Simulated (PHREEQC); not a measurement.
Part of a PHREEQC output (ion-association model, wateq4f.dat) (species under 1e-09 mol/kgw left out):

```
Initial solution 1.

-----------------------------Solution composition------------------------------

	Elements           Molality       Moles

	N(5)              1.820e-02   1.820e-02
	Na                2.500e-04   2.500e-04
	P                 2.500e-04   2.500e-04
	Pb                9.100e-03   9.100e-03

----------------------------Description of solution----------------------------

                                       pH  =   4.938      Charge balance
                                       pe  =   4.000
                        Activity of water  =   1.000
                 Ionic strength (mol/kgw)  =   2.537e-02
                       Mass of water (kg)  =   1.000e+00
                 Total alkalinity (eq/kg)  =  -5.013e-18
                       Temperature (°C)  =  25.00
                  Electrical balance (eq)  =  -1.070e-17
 Percent error, 100*(Cat-|An|)/(Cat+|An|)  =  -0.00
                               Iterations  =   9
                                  Total H  = 1.110130e+02
                                  Total O  = 5.556183e+01

----------------------------Distribution of species----------------------------

                                               Log       Log       Log    mole V
   Species          Molality    Activity  Molality  Activity     Gamma  cm³/mol

   H+              1.310e-05   1.153e-05    -4.883    -4.938    -0.055      0.00
   OH-             1.016e-09   8.676e-10    -8.993    -9.062    -0.069     (0)
   H2O             5.551e+01   9.995e-01     1.744    -0.000     0.000     18.07
N(5)          1.820e-02
   NO3-            1.711e-02   1.456e-02    -1.767    -1.837    -0.070     (0)
   PbNO3+          1.090e-03   9.357e-04    -2.963    -3.029    -0.066     (0)
Na            2.500e-04
   Na+             2.500e-04   2.151e-04    -3.602    -3.667    -0.065     (0)
P             2.500e-04
   H2PO4-          2.476e-04   2.140e-04    -3.606    -3.670    -0.063     (0)
   HPO4-2          2.084e-06   1.152e-06    -5.681    -5.939    -0.258     (0)
   H3PO4           3.612e-07   3.633e-07    -6.442    -6.440     0.003     (0)
Pb            9.100e-03
   Pb+2            7.996e-03   4.346e-03    -2.097    -2.362    -0.265     (0)
   PbNO3+          1.090e-03   9.357e-04    -2.963    -3.029    -0.066     (0)
   PbOH+           8.554e-06   7.345e-06    -5.068    -5.134    -0.066     (0)
   Pb2OH+3         2.817e-06   7.146e-07    -5.550    -6.146    -0.596     (0)

------------------------------Saturation indices-------------------------------

  Phase               SI** log IAP   log K(298 K,   1 atm)

  H2(g)           -17.88    -21.03   -3.15  H2
  H2O(g)           -1.51     -0.00    1.51  H2O
  Hxypyromorphite  15.88    -46.91  -62.79  Pb5(PO4)3OH
  Litharge         -5.21      7.51   12.72  PbO
  Massicot         -5.40      7.51   12.91  PbO
  Minium          -33.27     40.42   73.69  Pb3O4
  O2(g)           -47.44    -50.33   -2.89  O2
  Pb(OH)2          -0.64      7.51    8.15  Pb(OH)2
  Pb2O(OH)2       -11.17     15.03   26.20  PbO:Pb(OH)2
  Pb2O3           -28.14     32.90   61.04  Pb2O3
  PbHPO4            3.16     -8.30  -11.46  PbHPO4
  PbMetal         -14.63    -10.36    4.27  Pb
  PbO:0.3H2O       -5.47      7.51   12.98  PbO:0.33H2O
  Plattnerite     -23.91     25.39   49.30  PbO2

**For a gas, SI = log10(fugacity). Fugacity = pressure * phi / 1 atm.
  For ideal gases, phi = 1.
```

Problem. What share of the Pb does its main species hold, and what mean charge does dissolved Pb carry?

Solution. Pb+2 holds 88 % of the Pb; over all its species the charge per Pb is 1.88.

This is a speciation only: nothing precipitates in the calculation. The solution is supersaturated, for example in Hxypyromorphite, so a real one may precipitate; this is no full list. H3PO4, which wateq4f.dat lacks, is added to it with the constant of phreeqc.dat. The database has no phosphate complexes of Pb. Rows of some solids may be left out of the saturation table. The pe isn't typed and stays at its default of 4, so the indices of metals, sulfur and redox gases mean little.
